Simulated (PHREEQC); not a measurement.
PHREEQC input (ion-association model, phreeqc.dat):

```
SOLUTION 1
  temp 10
  units mmol/kgw
  pH 7 charge
  F 29.8
  Na 0.8
  Si 0.02
END
```

Output (species under 1e-10 mol/kgw left out):

```
Initial solution 1.

-----------------------------Solution composition------------------------------

	Elements           Molality       Moles

	F                 2.980e-02   2.980e-02
	Na                8.000e-04   8.000e-04
	Si                2.000e-05   2.000e-05

----------------------------Description of solution----------------------------

                                       pH  =   2.357      Charge balance
                                       pe  =   4.000
    Specific Conductance (µS/cm,  10°C)  = 1271
                        Density (g/cm³)  =   1.00004
                               Volume (L)  =   1.00058
                        Activity of water  =   0.999
                 Ionic strength (mol/kgw)  =   5.536e-03
                       Mass of water (kg)  =   1.000e+00
                 Total alkalinity (eq/kg)  =  -2.900e-02
                       Temperature (°C)  =  10.00
                  Electrical balance (eq)  =  -3.469e-18
 Percent error, 100*(Cat-|An|)/(Cat+|An|)  =  -0.00
                               Iterations  =  12
                                  Total H  = 1.110414e+02
                                  Total O  = 5.550622e+01

----------------------------Distribution of species----------------------------

                                               Log       Log       Log    mole V
   Species          Molality    Activity  Molality  Activity     Gamma  cm³/mol

   H+              4.718e-03   4.399e-03    -2.326    -2.357    -0.030      0.00
   H2O             5.551e+01   9.994e-01     1.744    -0.000     0.000     18.02
F             2.980e-02
   HF              2.380e-02   2.383e-02    -1.623    -1.623     0.001     11.64
   F-              5.075e-03   4.691e-03    -2.295    -2.329    -0.034     -1.65
   HF2-            4.007e-04   3.709e-04    -3.397    -3.431    -0.034     21.12
   SiF6-2          2.000e-05   1.475e-05    -4.699    -4.831    -0.132     41.32
   NaF             1.993e-06   1.995e-06    -5.701    -5.700     0.001      6.55
Na            8.000e-04
   Na+             7.980e-04   7.392e-04    -3.098    -3.131    -0.033     -2.42
   NaF             1.993e-06   1.995e-06    -5.701    -5.700     0.001      6.55
Si            2.000e-05
   SiF6-2          2.000e-05   1.475e-05    -4.699    -4.831    -0.132     41.32

------------------------------Saturation indices-------------------------------

  Phase               SI** log IAP   log K(283 K,   1 atm)

  Chalcedony       -8.51    -12.24   -3.73  SiO2
  H2(g)           -12.74    -15.80   -3.05  H2
  H2O(g)           -1.91     -0.00    1.91  H2O
  O2(g)           -63.12    -65.89   -2.77  O2
  Quartz           -8.03    -12.24   -4.21  SiO2
  SiO2(a)          -9.40    -12.24   -2.84  SiO2

**For a gas, SI = log10(fugacity). Fugacity = pressure * phi / 1 atm.
  For ideal gases, phi = 1.
```

This is a speciation only: nothing precipitates in the calculation. Complexes and solids missing from the database can't appear. Away from 25 °C the constants follow the database's enthalpies or fits; those with neither stay at their 25 °C values. SiF6-2 is the database's only silicon fluoride. Rows of some solids may be left out of the saturation table. The pe isn't typed and stays at its default of 4, so the indices of metals, sulfur and redox gases mean little. The printed conductance leaves out ions that have no diffusion coefficient in the database. Solids whose constants lack an enthalpy keep their 25 °C log K in the table.
